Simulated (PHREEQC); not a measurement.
Part of a PHREEQC output (ion-association model, phreeqc.dat) (species under 1e-09 mol/kgw left out):

```
Initial solution 1.

-----------------------------Solution composition------------------------------

	Elements           Molality       Moles

	B                 1.400e-04   1.400e-04
	Cl                1.700e-04   1.700e-04
	F                 9.500e-03   9.500e-03
	N(-3)             3.800e-04   3.800e-04
	Si                1.900e-04   1.900e-04

----------------------------Description of solution----------------------------

                                       pH  =   2.828      Charge balance
                                       pe  =   4.000
    Specific Conductance (µS/cm,  69°C)  = 1392
                        Density (g/cm³)  =   0.97843
                               Volume (L)  =   1.02227
                        Activity of water  =   1.000
                 Ionic strength (mol/kgw)  =   2.057e-03
                       Mass of water (kg)  =   1.000e+00
                 Total alkalinity (eq/kg)  =  -9.290e-03
                       Temperature (°C)  =  69.00
                  Electrical balance (eq)  =  -2.196e-17
 Percent error, 100*(Cat-|An|)/(Cat+|An|)  =  -0.00
                               Iterations  =  16
                                  Total H  = 1.110230e+02
                                  Total O  = 5.550670e+01

----------------------------Distribution of species----------------------------

                                               Log       Log       Log    mole V
   Species          Molality    Activity  Molality  Activity     Gamma  cm³/mol

   H+              1.562e-03   1.484e-03    -2.806    -2.828    -0.022      0.00
   H2O             5.551e+01   9.998e-01     1.744    -0.000     0.000     18.42
B             1.400e-04
   BF4-            7.126e-05   6.746e-05    -4.147    -4.171    -0.024     (0)
   H3BO3           5.081e-05   5.083e-05    -4.294    -4.294     0.000     41.40
   BF3OH-          9.281e-06   8.785e-06    -5.032    -5.056    -0.024     (0)
   BF2(OH)2-       8.612e-06   8.152e-06    -5.065    -5.089    -0.024     (0)
   BF(OH)3-        4.264e-08   4.037e-08    -7.370    -7.394    -0.024     (0)
Cl            1.700e-04
   Cl-             1.700e-04   1.609e-04    -3.770    -3.793    -0.024     17.81
F             9.500e-03
   HF              6.986e-03   6.989e-03    -2.156    -2.156     0.000     13.72
   F-              1.411e-03   1.335e-03    -2.851    -2.874    -0.024     -2.12
   SiF6-2          1.145e-04   9.225e-05    -3.941    -4.035    -0.094     42.62
   BF4-            7.126e-05   6.746e-05    -4.147    -4.171    -0.024     (0)
   HF2-            4.318e-05   4.087e-05    -4.365    -4.389    -0.024     22.52
   BF3OH-          9.281e-06   8.785e-06    -5.032    -5.056    -0.024     (0)
   BF2(OH)2-       8.612e-06   8.152e-06    -5.065    -5.089    -0.024     (0)
   BF(OH)3-        4.264e-08   4.037e-08    -7.370    -7.394    -0.024     (0)
N(-3)         3.800e-04
   NH4+            3.800e-04   3.593e-04    -3.420    -3.445    -0.024     18.13
   NH3             2.036e-09   2.037e-09    -8.691    -8.691     0.000     24.65
Si            1.900e-04
   SiF6-2          1.145e-04   9.225e-05    -3.941    -4.035    -0.094     42.62
   H4SiO4          7.549e-05   7.553e-05    -4.122    -4.122     0.000     49.73

------------------------------Saturation indices-------------------------------

  Phase               SI** log IAP   log K(342 K,   1 atm)

  Chalcedony       -1.02     -4.12   -3.11  SiO2
  H2(g)           -13.84    -16.97   -3.14  H2
  H2O(g)           -0.53     -0.00    0.53  H2O
  NH3(g)           -9.71     -8.69    1.02  NH3
  O2(g)           -42.97    -46.06   -3.09  O2
  Quartz           -0.71     -4.12   -3.42  SiO2
  SiO2(a)          -1.73     -4.12   -2.40  SiO2

**For a gas, SI = log10(fugacity). Fugacity = pressure * phi / 1 atm.
  For ideal gases, phi = 1.
```

What share of the B does its main species hold, and what mean charge does dissolved B carry?

BF4- holds 51 % of the B; over all its species the charge per B is -0.64.

Precipitation was switched off in this run. Complexes and solids missing from the database can't appear. At this temperature some constants are extrapolated from 25 °C, and those without enthalpy data are left unchanged. SiF6-2 is the database's only silicon fluoride. Real BF4- forms and hydrolyses slowly; the run takes it at equilibrium. Rows of some solids may be left out of the saturation table. The pe isn't typed and stays at its default of 4, so the indices of metals, sulfur and redox gases mean little. The printed conductance leaves out ions that have no diffusion coefficient in the database. Solids whose constants lack an enthalpy keep their 25 °C log K in the table.
